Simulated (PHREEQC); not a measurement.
Part of a PHREEQC output (Pitzer model, pitzer.dat) (species under 1e-09 mol/kgw left out):

```
Initial solution 1.

-----------------------------Solution composition------------------------------

	Elements           Molality       Moles

	B                 1.600e-03   1.600e-03
	S(6)              1.530e-01   1.530e-01
	Si                2.300e-06   2.300e-06

----------------------------Description of solution----------------------------

                                       pH  =   0.835      Charge balance
                                       pe  =   4.000
    Specific Conductance (µS/cm,  25°C)  = 60129
                        Density (g/cm³)  =   1.00671
                               Volume (L)  =   1.00834
                        Activity of water  =   0.994
                 Ionic strength (mol/kgw)  =   2.288e-01
                       Mass of water (kg)  =   1.000e+00
                 Total alkalinity (eq/kg)  =  -3.060e-01
                       Temperature (°C)  =  25.00
                  Electrical balance (eq)  =   3.901e-14
 Percent error, 100*(Cat-|An|)/(Cat+|An|)  =   0.00
                               Iterations  =  18
                         Gamma iterations  =   4
                      Osmotic coefficient  =   0.89341
                         Density of water  =   0.99704
                                  Total H  = 1.113232e+02
                                  Total O  = 5.612303e+01

----------------------------Distribution of species----------------------------

                                                    MacInnes  MacInnes
                                MacInnes       Log       Log       Log    mole V
   Species          Molality    Activity  Molality  Activity     Gamma  cm³/mol

   H+              1.909e-01   1.462e-01    -0.719    -0.835    -0.116      0.00
   H2O             5.551e+01   9.945e-01     1.744    -0.002     0.000     18.07
B             1.600e-03
   B(OH)3          1.600e-03   1.602e-03    -2.796    -2.795     0.001     39.23
S(6)          1.530e-01
   HSO4-           1.151e-01   8.671e-02    -0.939    -1.062    -0.123     40.68
   SO4-2           3.789e-02   6.224e-03    -1.421    -2.206    -0.784     16.65
Si            2.300e-06
   H4SiO4          2.300e-06   2.285e-06    -5.638    -5.641    -0.003     52.08

------------------------------Saturation indices-------------------------------

  Phase               SI** log IAP   log K(298 K,   1 atm)

  Boric_acid,s     -2.77     -2.80   -0.03  B(OH)3
  Chalcedony       -2.09     -5.64   -3.55  SiO2
  H2O(g)           -1.51     -0.00    1.50  H2O
  Quartz           -1.66     -5.64   -3.98  SiO2
  SiO2(a)          -2.97     -5.64   -2.66  SiO2

**For a gas, SI = log10(fugacity). Fugacity = pressure * phi / 1 atm.
  For ideal gases, phi = 1.
```

**Question.** What share of the S does its main species hold, and what mean charge does dissolved S carry?

**Answer.** HSO4- holds 75 % of the S; over all its species the charge per S is -1.25.

No solid was allowed to form. Complexes and solids missing from the database can't appear. Rows of some solids may be left out of the saturation table. The pe isn't typed and stays at its default of 4, so the indices of metals, sulfur and redox gases mean little.
